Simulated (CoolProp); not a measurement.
The fluid at 293.15 K and 0.00867 MPa is compressed adiabatically to 0.0487 MPa with isentropic efficiency 0.6. The same conditions are run with several fluids, on thermodynamics alone (safety and materials aside).

The numbers come from the reference Helmholtz-energy equation of state of each fluid (cyclohexane: Zhou 2014; tetrahydrofuran: Fiedler 2023; R22: Kamei 1995; diethyl ether: Thol 2014; C3F8 (R218): Lemmon 2006) in CoolProp.

```json
[
 {"fluid": "cyclohexane", "work (kJ/kg)": "88.0", "final temperature (K)": "356.9", "final density (kg/m³)": "1.41"},
 {"fluid": "tetrahydrofuran", "work (kJ/kg)": "[?]", "final temperature (K)": "380.5", "final density (kg/m³)": "[?]"},
 {"fluid": "R22", "work (kJ/kg)": "91.8", "final temperature (K)": "[?]", "final density (kg/m³)": "[?]"},
 {"fluid": "diethyl ether", "work (kJ/kg)": "99.5", "final temperature (K)": "352.1", "final density (kg/m³)": "[?]"},
 {"fluid": "C3F8 (R218)", "work (kJ/kg)": "39.0", "final temperature (K)": "341.2", "final density (kg/m³)": "[?]"}
]
```

Q: Fill in the missing entries.

A: 
- tetrahydrofuran, work (kJ/kg): 106
- tetrahydrofuran, final density (kg/m³): 1.12
- R22, final temperature (K): 421.6
- R22, final density (kg/m³): 1.20
- diethyl ether, final density (kg/m³): 1.25
- C3F8 (R218), final density (kg/m³): 3.25
